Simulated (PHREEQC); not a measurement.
PHREEQC input (Pitzer model, pitzer.dat):

```
SOLUTION 1
  temp 37
  units mol/kgw
  pH 7 charge
  Cl 5.968
  K 0.068
END
```

Output:

```
Initial solution 1.

-----------------------------Solution composition------------------------------

	Elements           Molality       Moles

	Cl                5.968e+00   5.968e+00
	K                 6.800e-02   6.800e-02

----------------------------Description of solution----------------------------

                                       pH  =  -1.962      Charge balance
                                       pe  =   4.000
    Specific Conductance (µS/cm,  37°C)  = 1042628
                        Density (g/cm³)  =   1.08102
                               Volume (L)  =   1.12874
                        Activity of water  =   0.673
                 Ionic strength (mol/kgw)  =   5.968e+00
                       Mass of water (kg)  =   1.000e+00
                 Total alkalinity (eq/kg)  =  -5.900e+00
                       Temperature (°C)  =  37.00
                  Electrical balance (eq)  =   1.640e-12
 Percent error, 100*(Cat-|An|)/(Cat+|An|)  =   0.00
                               Iterations  =  15
                         Gamma iterations  =   5
                      Osmotic coefficient  =   1.84365
                         Density of water  =   0.99332
                                  Total H  = 1.169124e+02
                                  Total O  = 5.550622e+01

----------------------------Distribution of species----------------------------

                                                    MacInnes  MacInnes
                                MacInnes       Log       Log       Log    mole V
   Species          Molality    Activity  Molality  Activity     Gamma  cm³/mol

   H+              5.900e+00   9.172e+01     0.771     1.962     1.192      0.00
   OH-             5.460e-15   1.758e-16   -14.263   -15.755    -1.492      5.23
   H2O             5.551e+01   6.727e-01     1.744    -0.172     0.000     18.14
Cl            5.968e+00
   Cl-             5.968e+00   3.733e+00     0.776     0.572    -0.204     20.31
K             6.800e-02
   K+              6.800e-02   1.553e-01    -1.167    -0.809     0.359     12.13

------------------------------Saturation indices-------------------------------

  Phase               SI** log IAP   log K(310 K,   1 atm)

  H2O(g)           -1.38     -0.17    1.21  H2O
  Sylvite          -1.25     -0.24    1.02  KCl

**For a gas, SI = log10(fugacity). Fugacity = pressure * phi / 1 atm.
  For ideal gases, phi = 1.
```

No solid was allowed to form. In brines, pH and single-ion activities rest on the MacInnes convention. Constants without temperature data keep their 25 °C values here. Rows of some solids may be left out of the saturation table. The pe isn't typed and stays at its default of 4, so the indices of metals, sulfur and redox gases mean little. Solids whose constants lack an enthalpy keep their 25 °C log K in the table.
